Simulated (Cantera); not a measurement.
An isothermal, constant-pressure homogeneous reactor starts with 2.43 % C2H4, 0.204 % O2, 97.4 % N2, equivalence ratio 36, at 1275 K and 1.01 bar.

Computed with Cantera and GRI-Mech 3.0 (53 species, 325 reactions). GRI-Mech 3.0 was tuned for natural gas; its chemistry of ethylene as a main component is partial and can be far from experiment. GRI-Mech 3.0 stops at C3 and has no aromatics, soot or wall deposition, so with more carbon than oxygen in the feed, carbon stays in small species such as C2H2 where larger ones or solid carbon would form.

Predict: x(C2H4) at 70.0 s; x(H2) at 70.0 s; x(CH2CO) at 70.0 s.


| Item | Result |
|---|---|
| x(C2H4) at 70.0 s | 0.00153 (gas-phase equilibrium 0.000459) |
| x(H2) at 70.0 s | 0.0197 (gas-phase equilibrium 0.0204) |
| x(CH2CO) at 70.0 s | 5.88e-8 (gas-phase equilibrium 1.44e-9) |
